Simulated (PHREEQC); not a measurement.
PHREEQC input (ion-association model, phreeqc.dat):

```
SOLUTION 1
  temp 25
  units mol/kgw
  pH 7 charge
  S(6) 0.0393
  Na 0.0773
END
```

Output (species under 1e-12 mol/kgw left out):

```
Initial solution 1.

-----------------------------Solution composition------------------------------

	Elements           Molality       Moles

	Na                7.730e-02   7.730e-02
	S(6)              3.930e-02   3.930e-02

----------------------------Description of solution----------------------------

                                       pH  =   3.328      Charge balance
                                       pe  =   4.000
    Specific Conductance (µS/cm,  25°C)  = 7064
                        Density (g/cm³)  =   1.00202
                               Volume (L)  =   1.00352
                        Activity of water  =   0.998
                 Ionic strength (mol/kgw)  =   1.074e-01
                       Mass of water (kg)  =   1.000e+00
                 Total alkalinity (eq/kg)  =  -1.300e-03
                       Temperature (°C)  =  25.00
                  Electrical balance (eq)  =  -4.082e-12
 Percent error, 100*(Cat-|An|)/(Cat+|An|)  =  -0.00
                               Iterations  =   6
                                  Total H  = 1.110137e+02
                                  Total O  = 5.566342e+01

----------------------------Distribution of species----------------------------

                                               Log       Log       Log    mole V
   Species          Molality    Activity  Molality  Activity     Gamma  cm³/mol

   H+              5.713e-04   4.699e-04    -3.243    -3.328    -0.085      0.00
   OH-             2.844e-11   2.150e-11   -10.546   -10.668    -0.121     -3.71
   H2O             5.551e+01   9.981e-01     1.744    -0.001     0.000     18.07
Na            7.730e-02
   Na+             7.279e-02   5.685e-02    -1.138    -1.245    -0.107     -1.08
   NaSO4-          4.506e-03   3.533e-03    -2.346    -2.452    -0.106     16.42
S(6)          3.930e-02
   SO4-2           3.407e-02   1.240e-02    -1.468    -1.907    -0.439     15.63
   NaSO4-          4.506e-03   3.533e-03    -2.346    -2.452    -0.106     16.42
   HSO4-           7.287e-04   5.663e-04    -3.137    -3.247    -0.109     40.55

------------------------------Saturation indices-------------------------------

  Phase               SI** log IAP   log K(298 K,   1 atm)

  H2(g)           -14.70    -17.81   -3.10  H2
  H2O(g)           -1.50     -0.00    1.50  H2O
  O2(g)           -53.88    -56.77   -2.89  O2

**For a gas, SI = log10(fugacity). Fugacity = pressure * phi / 1 atm.
  For ideal gases, phi = 1.
```

Precipitation was switched off in this run. Species that the database lacks are ignored. Rows of some solids may be left out of the saturation table. The pe isn't typed and stays at its default of 4, so the indices of metals, sulfur and redox gases mean little.
